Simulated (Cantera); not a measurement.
What does this Cantera script print?

```python
import numpy as np
import cantera as ct

gas_names = """
    C6H6 H2S
""".split()
cond_names = """
    NiS(b) NiS(a) NiS(L) C(gr) Ni3S2(I) Ni3S2(II) Ni3S2(L)
""".split()


def load(file, names, dense=False):
    # The tables refer to 1 bar. Condensed volumes are neglected.
    table = {s.name: s for s in ct.Species.list_from_file(file)}
    out = []
    for n in names:
        d = dict(table[n].input_data)
        d["thermo"] = dict(d["thermo"], **{"reference-pressure": 1e5})
        if dense:
            d["equation-of-state"] = {"model": "constant-volume", "density": "1e6 g/cm^3"}
        out.append(ct.Species.from_dict(d))
    return out


species = {s.name: s for s in load("nasa_gas.yaml", gas_names) + load("nasa_condensed.yaml", cond_names)}
# Each term lists the table entries of one substance; the one whose range holds T is used.
reactions = {
    'C6H6(g) + 9 NiS = 6 C + 3 H2S(g) + 3 Ni3S2':
        [(-1, ['C6H6']), (-9, ['NiS(b)', 'NiS(a)', 'NiS(L)']), (6, ['C(gr)']), (3, ['H2S']), (3, ['Ni3S2(I)', 'Ni3S2(II)', 'Ni3S2(L)'])],
}


def pick(names, T):
    return next(species[n] for n in names if species[n].thermo.min_temp <= T <= species[n].thermo.max_temp)


results = []
for label, terms in reactions.items():
    print(label)
    print("     T/K   dH/kJ  dS/(J/K)   dG/kJ   log10 K")
    for T in [850, 1000, 1150, 1300, 1450, 1600, 1750, 1900, 2050, 2200, 2350]:
        used = [(nu, pick(names, T)) for nu, names in terms]
        dH = sum(nu * s.thermo.h(T) for nu, s in used) / 1e6
        dS = sum(nu * s.thermo.s(T) for nu, s in used) / 1e3
        dG = dH - T * dS / 1e3
        logK = -dG * 1e6 / (ct.gas_constant * T * np.log(10))
        results.append((label, T, dH, dS, dG, logK, [s.name for _, s in used]))
        print(f"{T:8g} {dH:8.1f} {dS:8.1f} {dG:8.1f} {logK:8.2f}")
```

It prints:

```
C6H6(g) + 9 NiS = 6 C + 3 H2S(g) + 3 Ni3S2
     T/K   dH/kJ  dS/(J/K)   dG/kJ   log10 K
     850    105.6    415.6   -247.7    15.22
    1000    116.7    427.8   -311.1    16.25
    1150    182.1    489.3   -380.6    17.29
    1300    -90.8    270.9   -443.0    17.80
    1450    -99.7    264.4   -483.2    17.40
    1600   -108.6    258.6   -522.4    17.05
    1750   -117.4    253.3   -560.8    16.74
    1900   -126.2    248.5   -598.4    16.45
    2050   -135.0    244.1   -635.3    16.19
    2200   -143.7    240.0   -671.6    15.95
    2350   -152.3    236.2   -707.3    15.72
```

Cantera with NASA thermochemical tables; ideal gases at 1 bar, condensed phases pure. Condensed species are held in their standard states even where they would react or evaporate.
